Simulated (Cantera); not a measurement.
What does this Cantera script print?

```python
import numpy as np
import cantera as ct

gas_names = """
    NH3 Hg NO2 H
""".split()
cond_names = """
    HgO(s)
""".split()


def load(file, names, dense=False):
    # The tables refer to 1 bar. Condensed volumes are neglected.
    table = {s.name: s for s in ct.Species.list_from_file(file)}
    out = []
    for n in names:
        d = dict(table[n].input_data)
        d["thermo"] = dict(d["thermo"], **{"reference-pressure": 1e5})
        if dense:
            d["equation-of-state"] = {"model": "constant-volume", "density": "1e6 g/cm^3"}
        out.append(ct.Species.from_dict(d))
    return out


species = {s.name: s for s in load("nasa_gas.yaml", gas_names) + load("nasa_condensed.yaml", cond_names)}
# Each term lists the table entries of one substance; the one whose range holds T is used.
reactions = {
    'NH3(g) + 2 HgO = 2 Hg(g) + NO2(g) + 3 H(g)':
        [(-1, ['NH3']), (-2, ['HgO(s)']), (2, ['Hg']), (1, ['NO2']), (3, ['H'])],
}


def pick(names, T):
    return next(species[n] for n in names if species[n].thermo.min_temp <= T <= species[n].thermo.max_temp)


results = []
for label, terms in reactions.items():
    print(label)
    print("     T/K   dH/kJ  dS/(J/K)   dG/kJ   log10 K")
    for T in [300, 350, 450, 550, 650, 750, 850, 950]:
        used = [(nu, pick(names, T)) for nu, names in terms]
        dH = sum(nu * s.thermo.h(T) for nu, s in used) / 1e6
        dS = sum(nu * s.thermo.s(T) for nu, s in used) / 1e3
        dG = dH - T * dS / 1e3
        logK = -dG * 1e6 / (ct.gas_constant * T * np.log(10))
        results.append((label, T, dH, dS, dG, logK, [s.name for _, s in used]))
        print(f"{T:8g} {dH:8.1f} {dS:8.1f} {dG:8.1f} {logK:8.2f}")
```

It prints:

```
NH3(g) + 2 HgO = 2 Hg(g) + NO2(g) + 3 H(g)
     T/K   dH/kJ  dS/(J/K)   dG/kJ   log10 K
     300   1038.5    601.0    858.2  -149.42
     350   1039.2    603.4    828.1  -123.58
     450   1040.2    605.7    767.6   -89.10
     550   1040.4    606.3    707.0   -67.14
     650   1040.1    605.7    646.4   -51.94
     750   1039.3    604.6    585.8   -40.80
     850   1038.1    603.1    525.5   -32.29
     950   1036.6    601.4    465.2   -25.58
```

Standard-state values (1 bar) from the NASA 1993 polynomials, evaluated with Cantera. Condensed species are held in their standard states even where they would react or evaporate.
